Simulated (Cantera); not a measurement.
Input (Python, Cantera) and output of one run.

```python
import numpy as np
import cantera as ct

gas_names = """
    C CCL CCL2 CCL3 CCL4 CH CHCL CHCL3 CH2 CH2CL2 CH3 CH3CL CH4 C2 C2CL2 C2CL4 C2CL6 C2H C2HCL
    C2H2,acetylene C2H2,vinylidene C2H3,vinyl C2H4 C2H5 C2H6 C3 C3H3,propargyl C3H4,allene C3H4,propyne
    C3H4,cyclo- C3H5,allyl C3H6,propylene C3H6,cyclo- C3H7,n-propyl C3H7,i-propyl C3H8 C4 C4H2
    C4H4,1,3-cyclo- C4H6,butadiene C4H6,2-butyne C4H6,cyclo- C4H8,1-butene C4H8,cis2-buten
    C4H8,tr2-butene C4H8,isobutene C4H8,cyclo- C4H9,n-butyl C4H9,i-butyl C4H9,s-butyl C4H9,t-butyl
    C4H10,isobutane C4H10,n-butane C5 C5H6,1,3cyclo- C5H8,cyclo- C5H10,1-pentene C5H10,cyclo-
    C5H11,pentyl C5H11,t-pentyl C5H12,n-pentane C5H12,i-pentane CH3C(CH3)2CH3 C6H2 C6H5,phenyl C6H6
    C6H10,cyclo- C6H12,1-hexene C6H12,cyclo- C6H13,n-hexyl C7H7,benzyl C7H8 C7H14,1-heptene
    C7H15,n-heptyl C7H16,n-heptane C8H8,styrene C8H10,ethylbenz C8H16,1-octene C8H17,n-octyl
    C8H18,isooctane C8H18,n-octane C9H19,n-nonyl C10H8,naphthale C10H21,n-decyl C12H9,o-bipheny
    C12H10,bipheny CL CL2 H HCL H2 Si SiC SiC2 SiC4H12 SiCL SiCL2 SiCL3 SiCL4 SiH SiHCL3 SiH2 SiH2CL2
    SiH3 SiH3CL SiH4 Si2 Si2C Si3
""".split()
cond_names = """
    C(gr) C6H6(L) C7H8(L) C8H18(L),n-octa Si(cr) Si(L) SiC(b)
""".split()


def load(file, names, dense=False):
    # The tables refer to 1 bar. Condensed volumes are neglected.
    table = {s.name: s for s in ct.Species.list_from_file(file)}
    out = []
    for n in names:
        d = dict(table[n].input_data)
        d["thermo"] = dict(d["thermo"], **{"reference-pressure": 1e5})
        if dense:
            d["equation-of-state"] = {"model": "constant-volume", "density": "1e6 g/cm^3"}
        out.append(ct.Species.from_dict(d))
    return out


gas = ct.Solution(thermo="ideal-gas", species=load("nasa_gas.yaml", gas_names))
cond = {s.name: ct.Solution(thermo="fixed-stoichiometry", species=[s], name=s.name)
        for s in load("nasa_condensed.yaml", cond_names, dense=True)}
atoms = {
    '(CH3)2SiCl2': {'C': 2, 'H': 6, 'Si': 1, 'CL': 2},
    'HCl': {'H': 1, 'CL': 1},
    'H2': {'H': 2},
}
top_T = {'C(gr)': 4500, 'SiC(b)': 3050}  # K; cautious upper limits of use, not melting points


def equilibrate(T, P, feed):
    n = {}
    for name, mol in feed.items():
        for a, k in atoms[name].items():
            n[a] = n.get(a, 0.0) + k * mol
    gas.TPX = T, P, n
    mass = sum(n.values()) * gas.mean_molecular_weight
    gas.equilibrate("TP")
    valid = [c for c in cond.values() if c.min_temp <= T <= top_T.get(c.name, c.max_temp)]
    mix = ct.Mixture([(gas, mass / gas.mean_molecular_weight)] + [(c, 0.0) for c in valid])
    mix.T, mix.P = T, P
    mix.equilibrate("TP", solver="vcs", rtol=1e-11, max_steps=5000)
    return mix


results = []
feed = {'(CH3)2SiCl2': 1, 'HCl': 1.2, 'H2': 22}  # mol
P = 100000  # Pa
for T in [1300, 1400, 1500, 1600, 1700, 1800, 1900, 2000, 2100, 2200, 2300, 2400, 2500, 2600]:
    mix = equilibrate(T, P, feed)
    results.append((T, P, feed, dict(zip(mix.species_names, mix.species_moles))))
    x = sorted(zip(gas.X, gas.species_names), reverse=True)
    print(f"T = {T:g} K  P = {P:g} Pa  gas = {mix.phase_moles(0):.4g} mol")
    print("   x: " + "  ".join(f"{s} {v:.3e}" for v, s in x if v > 1e-06))
    print("   condensed (mol): " + ("  ".join(f"{mix.phase(i).name} {mix.phase_moles(i):.4g}"
          for i in range(1, mix.n_phases) if mix.phase_moles(i) > 1e-12) or "none"))
```

Result:

```
T = 1300 K  P = 100000 Pa  gas = 26.99 mol
   x: H2 8.801e-01  HCL 1.119e-01  CH4 6.092e-03  SiCL4 1.168e-03  SiHCL3 4.185e-04  SiCL3 1.487e-04  SiCL2 1.123e-04  SiH2CL2 2.115e-05  C2H4 1.283e-06  H 1.038e-06
   condensed (mol): C(gr) 0.8859  SiC(b) 0.9496
T = 1400 K  P = 100000 Pa  gas = 27.09 mol
   x: H2 8.804e-01  HCL 1.154e-01  CH4 3.348e-03  SiCL4 3.395e-04  SiCL2 2.139e-04  SiHCL3 1.834e-04  SiCL3 1.308e-04  SiH2CL2 1.490e-05  H 4.564e-06  C2H2,acetylene 2.218e-06  C2H4 1.626e-06
   condensed (mol): C(gr) 0.933  SiC(b) 0.9761
T = 1500 K  P = 100000 Pa  gas = 27.14 mol
   x: H2 8.811e-01  HCL 1.162e-01  CH4 1.995e-03  SiCL2 3.583e-04  SiCL3 1.104e-04  SiCL4 1.081e-04  SiHCL3 8.493e-05  H 1.652e-05  SiH2CL2 1.061e-05  C2H2,acetylene 7.952e-06  C2H4 1.996e-06  CL 1.756e-06
   condensed (mol): C(gr) 0.9635  SiC(b) 0.9817
T = 1600 K  P = 100000 Pa  gas = 27.16 mol
   x: H2 8.818e-01  HCL 1.161e-01  CH4 1.269e-03  SiCL2 5.540e-04  SiCL3 9.350e-05  H 5.105e-05  SiHCL3 4.262e-05  SiCL4 3.887e-05  C2H2,acetylene 2.425e-05  SiH2CL2 7.805e-06  CL 5.317e-06  C2H4 2.384e-06  CH3 1.496e-06
   condensed (mol): C(gr) 0.9841  SiC(b) 0.98
T = 1700 K  P = 100000 Pa  gas = 27.18 mol
   x: H2 8.823e-01  HCL 1.157e-01  CH4 8.526e-04  SiCL2 8.068e-04  H 1.384e-04  SiCL3 8.002e-05  C2H2,acetylene 6.476e-05  SiHCL3 2.305e-05  SiCL4 1.563e-05  CL 1.412e-05  SiH2CL2 5.928e-06  C2H4 2.785e-06  CH3 2.720e-06
   condensed (mol): C(gr) 0.9984  SiC(b) 0.9747
T = 1800 K  P = 100000 Pa  gas = 27.19 mol
   x: H2 8.825e-01  HCL 1.151e-01  SiCL2 1.119e-03  CH4 5.993e-04  H 3.364e-04  C2H2,acetylene 1.548e-04  SiCL3 6.924e-05  CL 3.359e-05  SiHCL3 1.329e-05  SiCL4 6.910e-06  SiH2CL2 4.630e-06  CH3 4.620e-06  C2H4 3.195e-06
   condensed (mol): C(gr) 1.008  SiC(b) 0.967
T = 1900 K  P = 100000 Pa  gas = 27.2 mol
   x: H2 8.825e-01  HCL 1.144e-01  SiCL2 1.490e-03  H 7.455e-04  CH4 4.377e-04  C2H2,acetylene 3.369e-04  CL 7.291e-05  SiCL3 6.045e-05  SiHCL3 8.082e-06  CH3 7.410e-06  SiH2CL2 3.701e-06  C2H4 3.610e-06  SiCL4 3.310e-06  SiCL 2.814e-06  SiH2 1.911e-06
   condensed (mol): C(gr) 1.012  SiC(b) 0.9573
T = 2000 K  P = 100000 Pa  gas = 27.21 mol
   x: H2 8.819e-01  HCL 1.134e-01  SiCL2 1.915e-03  H 1.527e-03  C2H2,acetylene 6.775e-04  CH4 3.301e-04  CL 1.463e-04  SiCL3 5.315e-05  CH3 1.131e-05  SiCL 8.571e-06  SiHCL3 5.141e-06  SiH2 5.134e-06  C2H4 4.024e-06  SiH2CL2 3.015e-06  Si 2.387e-06  SiCL4 1.696e-06  SiH 1.521e-06
   condensed (mol): C(gr) 1.008  SiC(b) 0.9457
T = 2100 K  P = 100000 Pa  gas = 27.24 mol
   x: H2 8.805e-01  HCL 1.123e-01  H 2.924e-03  SiCL2 2.388e-03  C2H2,acetylene 1.272e-03  CL 2.743e-04  CH4 2.558e-04  SiCL3 4.698e-05  SiCL 2.337e-05  CH3 1.655e-05  SiH2 1.252e-05  Si 1.040e-05  SiH 5.295e-06  C2H4 4.431e-06  SiHCL3 3.394e-06  SiH2CL2 2.495e-06
   condensed (mol): C(gr) 0.9908  SiC(b) 0.932
T = 2200 K  P = 100000 Pa  gas = 27.27 mol
   x: H2 8.778e-01  HCL 1.108e-01  H 5.277e-03  SiCL2 2.898e-03  C2H2,acetylene 2.249e-03  CL 4.849e-04  CH4 2.026e-04  SiCL 5.789e-05  SiCL3 4.167e-05  Si 3.957e-05  SiH2 2.809e-05  CH3 2.333e-05  SiH 1.641e-05  C2H4 4.821e-06  SiC2 3.803e-06  C4H2 2.348e-06  Si2C 2.321e-06  SiHCL3 2.311e-06  SiH2CL2 2.088e-06  C2HCL 1.872e-06
   condensed (mol): C(gr) 0.9546  SiC(b) 0.9156
T = 2300 K  P = 100000 Pa  gas = 27.34 mol
   x: H2 8.732e-01  HCL 1.091e-01  H 9.043e-03  C2H2,acetylene 3.773e-03  SiCL2 3.433e-03  CL 8.138e-04  CH4 1.632e-04  Si 1.338e-04  SiCL 1.319e-04  SiH2 5.849e-05  SiH 4.592e-05  SiCL3 3.701e-05  CH3 3.176e-05  SiC2 1.847e-05  Si2C 1.087e-05  C4H2 6.677e-06  C2H4 5.181e-06  C2HCL 3.799e-06  C2H 1.765e-06  SiH2CL2 1.762e-06  SiHCL3 1.612e-06  C2H2,vinylidene 1.406e-06
   condensed (mol): C(gr) 0.8918  SiC(b) 0.8938
T = 2400 K  P = 100000 Pa  gas = 27.44 mol
   x: H2 8.656e-01  HCL 1.070e-01  H 1.480e-02  C2H2,acetylene 6.035e-03  SiCL2 3.973e-03  CL 1.305e-03  Si 4.082e-04  SiCL 2.789e-04  CH4 1.332e-04  SiH 1.175e-04  SiH2 1.140e-04  SiC2 7.835e-05  Si2C 4.459e-05  CH3 4.187e-05  SiCL3 3.284e-05  C4H2 1.731e-05  C2HCL 7.222e-06  C2H 5.937e-06  C2H4 5.493e-06  C2H2,vinylidene 3.304e-06  Si2 1.750e-06  SiH2CL2 1.493e-06  CH2 1.436e-06  SiHCL3 1.146e-06
   condensed (mol): C(gr) 0.7951  SiC(b) 0.8601
T = 2500 K  P = 100000 Pa  gas = 27.6 mol
   x: H2 8.538e-01  HCL 1.043e-01  H 2.323e-02  C2H2,acetylene 9.236e-03  SiCL2 4.497e-03  CL 2.005e-03  Si 1.137e-03  SiCL 5.519e-04  SiC2 2.950e-04  SiH 2.777e-04  SiH2 2.092e-04  Si2C 1.627e-04  CH4 1.094e-04  CH3 5.352e-05  C4H2 4.127e-05  SiCL3 2.900e-05  C2H 1.805e-05  C2HCL 1.293e-05  Si2 7.274e-06  C2H2,vinylidene 7.199e-06  C2H4 5.731e-06  CH2 3.016e-06  C3H3,propargyl 1.613e-06  C2H3,vinyl 1.561e-06  SiH2CL2 1.264e-06
   condensed (mol): C(gr) 0.6601  SiC(b) 0.7974
T = 2600 K  P = 100000 Pa  gas = 27.88 mol
   x: H2 8.358e-01  HCL 1.008e-01  H 3.509e-02  C2H2,acetylene 1.355e-02  SiCL2 4.969e-03  CL 2.965e-03  Si 2.925e-03  SiCL 1.028e-03  SiC2 9.998e-04  SiH 6.105e-04  Si2C 5.354e-04  SiH2 3.627e-04  C4H2 9.108e-05  CH4 8.979e-05  CH3 6.621e-05  C2H 5.009e-05  Si2 2.701e-05  SiCL3 2.536e-05  C2HCL 2.189e-05  C2H2,vinylidene 1.462e-05  CH2 5.924e-06  C2H4 5.857e-06  C3H3,propargyl 2.879e-06  C2H3,vinyl 2.549e-06  C3 2.215e-06  SiC 2.181e-06  Si3 1.351e-06  SiH2CL2 1.062e-06
   condensed (mol): C(gr) 0.4891  SiC(b) 0.664
```

These are equilibrium values from Cantera (NASA tables, ideal gas, pure condensed phases), not measurements of a reactor. The feed counts by its element totals alone. The tables' values for SiCl, SiCl3 are old estimates; treat these amounts as uncertain. Gases not in the tables: Si2H6 and higher silanes.
